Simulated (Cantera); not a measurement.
Input: 1 mol CCl4, 0.77 mol H2, at 1648 K and 0.640 bar.

Method: chemical equilibrium by Gibbs-energy minimisation in Cantera with the NASA 1993 tables (ideal gas, pure condensed phases). Candidate condensed phases: C, C6H6, C7H8, C8H18; 91 gas species. Equilibrium is a limit: real reactors are often held back by kinetics, nucleation or transport.

Base state: HCl 0.526, Cl2 0.365, Cl 0.109, C2Cl2 1.56e-5 (mole fractions); condensed: C(graphite).

Q: What changes in the equilibrium state with this change: pressure from 0.640 bar to 0.00133 bar?

A: 
```json
[
 {"species": "Cl", "before": "0.109", "after": "0.585"},
 {"species": "HCl", "before": "0.526", "after": "0.393"},
 {"species": "Cl2", "before": "0.365", "after": "0.0217"},
 {"species": "C2Cl2", "before": "1.56e-5", "after": "9.29e-7"},
 {"species": "C(graphite), mol", "before": "1.000", "after": "1.000"}
]
```

Q: What changes in the equilibrium state with this change: temperature from 1648 K to 2775 K?

A: 
```tsv
species	before	after
Cl	0.109	0.610
HCl	0.526	0.378
Cl2	0.365	0.00599
H	4.67e-8	0.00375
C2H2 (acetylene)	<1e-9	4.93e-5
C(graphite), mol	1.000	0.996
```
The tables' values for CCl are old estimates; treat these amounts as uncertain.

Q: What changes in the equilibrium state with this change: H2 from 0.77 to 9.1 mol?

A: 
```tsv
species	before	after
H2	1.76e-7	0.639
HCl	0.526	0.360
CH4	<1e-9	0.000350
Cl2	0.365	4.72e-8
Cl	0.109	3.94e-5
C2H2 (acetylene)	<1e-9	2.86e-5
C2Cl2	1.56e-5	<1e-9
H	4.67e-8	8.90e-5
C(graphite), mol	1.000	0.995
```
